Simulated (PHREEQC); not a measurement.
Part of a PHREEQC output (ion-association model, wateq4f.dat) (species under 1e-09 mol/kgw left out):

```
Initial solution 1.

-----------------------------Solution composition------------------------------

	Elements           Molality       Moles

	Cs                3.000e-03   3.000e-03
	F                 3.300e-02   3.300e-02

----------------------------Description of solution----------------------------

                                       pH  =   2.831      Charge balance
                                       pe  =   4.000
                        Activity of water  =   0.999
                 Ionic strength (mol/kgw)  =   4.591e-03
                       Mass of water (kg)  =   1.000e+00
                 Total alkalinity (eq/kg)  =  -3.000e-02
                       Temperature (°C)  =  85.00
                  Electrical balance (eq)  =   5.408e-12
 Percent error, 100*(Cat-|An|)/(Cat+|An|)  =   0.00
                               Iterations  =   8
                                  Total H  = 1.110424e+02
                                  Total O  = 5.550622e+01

----------------------------Distribution of species----------------------------

                                               Log       Log       Log    mole V
   Species          Molality    Activity  Molality  Activity     Gamma  cm³/mol

   H+              1.591e-03   1.477e-03    -2.798    -2.831    -0.032      0.00
   H2O             5.551e+01   9.994e-01     1.744    -0.000     0.000     18.60
Cs            3.000e-03
   Cs+             3.000e-03   2.762e-03    -2.523    -2.559    -0.036     (0)
F             3.300e-02
   HF              2.756e-02   2.759e-02    -1.560    -1.559     0.000     (0)
   F-              4.113e-03   3.783e-03    -2.386    -2.422    -0.036     (0)
   HF2-            4.786e-04   4.403e-04    -3.320    -3.356    -0.036     (0)
   H2F2            1.827e-04   1.829e-04    -3.738    -3.738     0.000     (0)

------------------------------Saturation indices-------------------------------

  Phase               SI** log IAP   log K(358 K,   1 atm)

  H2(g)           -13.66    -17.03   -3.37  H2
  H2O(g)           -0.22     -0.00    0.22  H2O
  O2(g)           -39.10    -42.21   -3.11  O2

**For a gas, SI = log10(fugacity). Fugacity = pressure * phi / 1 atm.
  For ideal gases, phi = 1.
```

Question: What share of the F does its main species hold, and what mean charge does dissolved F carry?

Answer: HF holds 84 % of the F; over all its species the charge per F is -0.14.

No solid was allowed to form. Complexes and solids missing from the database can't appear. At this temperature some constants are extrapolated from 25 °C, and those without enthalpy data are left unchanged. Rows of some solids may be left out of the saturation table. The pe isn't typed and stays at its default of 4, so the indices of metals, sulfur and redox gases mean little. Solids whose constants lack an enthalpy keep their 25 °C log K in the table.
